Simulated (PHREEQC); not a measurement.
# Brine: speciation

Solution (25 °C): 0.5 mol KCl, 0.044 mol MgSO4 and 3.7 mol MgCl2 per kg of water. Closed to the air; pH follows from the charge balance.

Equilibrium calculation in PHREEQC: Pitzer model, pitzer.dat.

Give the saturation index SI = log(IAP/K) of Leonite (K2Mg(SO4)2:4H2O), Epsomite (MgSO4:7H2O), MgCl2_4H2O (MgCl2:4H2O), Carnallite (KMgCl3:6H2O), Bischofite (MgCl2:6H2O), Kieserite (MgSO4:H2O), Kainite (KMgClSO4:3H2O), before anything precipitates. Which could form?

Leonite -2.74; Epsomite -1.16; MgCl2_4H2O -3.46; Carnallite -0.63; Bischofite -1.53; Kieserite -1.40; Kainite -1.19. All of them are undersaturated.
